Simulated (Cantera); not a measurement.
A Cantera script and what it prints.

```python
import numpy as np
import cantera as ct

gas_names = """
    H HNO HNO2 HNO3 HO2 H2 H2O H2O2 N NH NH2 NH3 NH2OH NO NO2 NO3 N2 N2H2 N2H4 N2O O OH O2 O3 Si SiH
    SiH2 SiH3 SiH4 SiN SiO SiO2 Si2 Si2N Si3
""".split()
cond_names = """
    H2O(s) H2O(L) Si(cr) Si(L) SiO2(Lqz) SiO2(hqz) SiO2(L) Si2N2O(s) Si3N4(a)
""".split()


def load(file, names, dense=False):
    # The tables refer to 1 bar. Condensed volumes are neglected.
    table = {s.name: s for s in ct.Species.list_from_file(file)}
    out = []
    for n in names:
        d = dict(table[n].input_data)
        d["thermo"] = dict(d["thermo"], **{"reference-pressure": 1e5})
        if dense:
            d["equation-of-state"] = {"model": "constant-volume", "density": "1e6 g/cm^3"}
        out.append(ct.Species.from_dict(d))
    return out


gas = ct.Solution(thermo="ideal-gas", species=load("nasa_gas.yaml", gas_names))
cond = {s.name: ct.Solution(thermo="fixed-stoichiometry", species=[s], name=s.name)
        for s in load("nasa_condensed.yaml", cond_names, dense=True)}
atoms = {
    'Si': {'Si': 1},
    'H2O': {'H': 2, 'O': 1},
    'N2': {'N': 2},
}
top_T = {'Si2N2O(s)': 2100, 'Si3N4(a)': 2400}  # K; cautious upper limits of use, not melting points


def equilibrate(T, P, feed):
    n = {}
    for name, mol in feed.items():
        for a, k in atoms[name].items():
            n[a] = n.get(a, 0.0) + k * mol
    gas.TPX = T, P, n
    mass = sum(n.values()) * gas.mean_molecular_weight
    gas.equilibrate("TP")
    valid = [c for c in cond.values() if c.min_temp <= T <= top_T.get(c.name, c.max_temp)]
    mix = ct.Mixture([(gas, mass / gas.mean_molecular_weight)] + [(c, 0.0) for c in valid])
    mix.T, mix.P = T, P
    mix.equilibrate("TP", solver="vcs", rtol=1e-11, max_steps=5000)
    return mix


results = []
P = 1.7  # Pa
for T in [950, 1050, 1150, 1250, 1350, 1450, 1550, 1650, 1750, 1850, 1950, 2050, 2150]:
    for m in [0.35, 0.45, 0.57, 0.72, 0.91, 1.2, 1.5, 1.9, 2.4]:
        feed = {'Si': 1, 'H2O': m, 'N2': 92}  # mol
        mix = equilibrate(T, P, feed)
        results.append((T, P, feed, dict(zip(mix.species_names, mix.species_moles))))

for T, P, feed, n in results:
    print(f"{T:7g} {feed['H2O']:10.4g}  " + (" + ".join(c for c in cond_names if n.get(c, 0) > 1e-12) or "gas only"))
```

Output:

```
    950       0.35  Si2N2O(s) + Si3N4(a)
    950       0.45  Si2N2O(s) + Si3N4(a)
    950       0.57  SiO2(hqz) + Si2N2O(s)
    950       0.72  SiO2(hqz) + Si2N2O(s)
    950       0.91  SiO2(hqz) + Si2N2O(s)
    950        1.2  SiO2(hqz) + Si2N2O(s)
    950        1.5  SiO2(hqz) + Si2N2O(s)
    950        1.9  SiO2(hqz) + Si2N2O(s)
    950        2.4  SiO2(hqz)
   1050       0.35  Si2N2O(s) + Si3N4(a)
   1050       0.45  Si2N2O(s) + Si3N4(a)
   1050       0.57  SiO2(hqz) + Si2N2O(s)
   1050       0.72  SiO2(hqz) + Si2N2O(s)
   1050       0.91  SiO2(hqz) + Si2N2O(s)
   1050        1.2  SiO2(hqz) + Si2N2O(s)
   1050        1.5  SiO2(hqz) + Si2N2O(s)
   1050        1.9  SiO2(hqz) + Si2N2O(s)
   1050        2.4  SiO2(hqz)
   1150       0.35  Si2N2O(s) + Si3N4(a)
   1150       0.45  Si2N2O(s) + Si3N4(a)
   1150       0.57  SiO2(hqz) + Si2N2O(s)
   1150       0.72  SiO2(hqz) + Si2N2O(s)
   1150       0.91  SiO2(hqz) + Si2N2O(s)
   1150        1.2  SiO2(hqz) + Si2N2O(s)
   1150        1.5  SiO2(hqz) + Si2N2O(s)
   1150        1.9  SiO2(hqz) + Si2N2O(s)
   1150        2.4  SiO2(hqz)
   1250       0.35  Si2N2O(s) + Si3N4(a)
   1250       0.45  Si2N2O(s) + Si3N4(a)
   1250       0.57  Si2N2O(s)
   1250       0.72  SiO2(hqz) + Si2N2O(s)
   1250       0.91  SiO2(hqz) + Si2N2O(s)
   1250        1.2  SiO2(hqz) + Si2N2O(s)
   1250        1.5  SiO2(hqz) + Si2N2O(s)
   1250        1.9  SiO2(hqz)
   1250        2.4  SiO2(hqz)
   1350       0.35  Si2N2O(s) + Si3N4(a)
   1350       0.45  Si2N2O(s) + Si3N4(a)
   1350       0.57  Si2N2O(s)
   1350       0.72  Si2N2O(s)
   1350       0.91  Si2N2O(s)
   1350        1.2  SiO2(hqz)
   1350        1.5  SiO2(hqz)
   1350        1.9  SiO2(hqz)
   1350        2.4  SiO2(hqz)
   1450       0.35  Si(cr)
   1450       0.45  Si(cr)
   1450       0.57  Si(cr)
   1450       0.72  Si(cr)
   1450       0.91  Si(cr)
   1450        1.2  SiO2(hqz)
   1450        1.5  SiO2(hqz)
   1450        1.9  SiO2(hqz)
   1450        2.4  SiO2(hqz)
   1550       0.35  Si(cr)
   1550       0.45  Si(cr)
   1550       0.57  Si(cr)
   1550       0.72  Si(cr)
   1550       0.91  gas only
   1550        1.2  SiO2(hqz)
   1550        1.5  SiO2(hqz)
   1550        1.9  SiO2(hqz)
   1550        2.4  SiO2(hqz)
   1650       0.35  gas only
   1650       0.45  gas only
   1650       0.57  gas only
   1650       0.72  gas only
   1650       0.91  gas only
   1650        1.2  gas only
   1650        1.5  SiO2(hqz)
   1650        1.9  SiO2(hqz)
   1650        2.4  SiO2(hqz)
   1750       0.35  gas only
   1750       0.45  gas only
   1750       0.57  gas only
   1750       0.72  gas only
   1750       0.91  gas only
   1750        1.2  gas only
   1750        1.5  gas only
   1750        1.9  gas only
   1750        2.4  gas only
   1850       0.35  gas only
   1850       0.45  gas only
   1850       0.57  gas only
   1850       0.72  gas only
   1850       0.91  gas only
   1850        1.2  gas only
   1850        1.5  gas only
   1850        1.9  gas only
   1850        2.4  gas only
   1950       0.35  gas only
   1950       0.45  gas only
   1950       0.57  gas only
   1950       0.72  gas only
   1950       0.91  gas only
   1950        1.2  gas only
   1950        1.5  gas only
   1950        1.9  gas only
   1950        2.4  gas only
   2050       0.35  gas only
   2050       0.45  gas only
   2050       0.57  gas only
   2050       0.72  gas only
   2050       0.91  gas only
   2050        1.2  gas only
   2050        1.5  gas only
   2050        1.9  gas only
   2050        2.4  gas only
   2150       0.35  gas only
   2150       0.45  gas only
   2150       0.57  gas only
   2150       0.72  gas only
   2150       0.91  gas only
   2150        1.2  gas only
   2150        1.5  gas only
   2150        1.9  gas only
   2150        2.4  gas only
```

Cantera equilibrium calculation (NASA polynomials, part measured and part estimated; ideal gas, pure solids and liquids). N2 is the only nitrogen source here; it is nearly inert below about 1500 K, so the nitride shown seldom forms there in practice. Mutual solubility and eutectic melting of coexisting phases are not modelled. The tables hold silica as quartz up to 1696 K and as liquid above; real silica turns to tridymite and cristobalite and melts near 1996 K.
